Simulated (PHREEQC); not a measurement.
Silver or lead bath: speciation

A solution holds 0.1 mmol/kgw PbCl2, 15 mmol/kgw HBF4 and 5.1 mmol/kgw Zn(NO3)2, at 25 °C. Closed to the air; pH follows from the charge balance.

Equilibrium calculation in PHREEQC: ion-association model, wateq4f.dat.

Each row changes one thing in this solution. Precipitation was switched off in this run.

```tsv
case	pH	ionic strength (mol/kgw)	Pb+2 (mol/kgw)	PbCl+ (mol/kgw)	PbOH+ (mol/kgw)	PbCl2 (mol/kgw)	SI of Cotunnite (PbCl2)	SI of Pb(OH)2 (Pb(OH)2)
as made	1.92	0.0294	9.21e-5	3.78e-7	9.11e-11	8.50e-11	-7.10	-8.63
HBF4 left out	5.66	0.0156	9.07e-5	4.33e-7	5.61e-7	1.05e-10	-7.01	-1.08
diluted 2-fold with water	2.21	…	4.74e-5	1.15e-7	1.04e-10	1.41e-11	-7.88	-8.27
Zn(NO3)2 left out	1.91	0.0141	9.91e-5	4.86e-7	1.08e-10	1.20e-10	-6.95	-8.55
Zn(NO3)2 from 0.0051 to 0.0255 mol/kgw	1.94	0.0906	7.78e-5	2.26e-7	6.34e-11	4.14e-11	-7.40	-8.81
Zn(NO3)2 from 0.0051 to 0.00255 mol/kgw	1.91	0.0217	…	4.23e-7	9.85e-11	9.91e-11	-7.03	-8.60
```

Q: Some entries are withheld; supply them.

A: 
- diluted 2-fold with water, ionic strength (mol/kgw): 0.0146
- Zn(NO3)2 from 0.0051 to 0.00255 mol/kgw, Pb+2 (mol/kgw): 9.52e-5

Real BF4- forms and hydrolyses slowly; the run takes it at equilibrium.
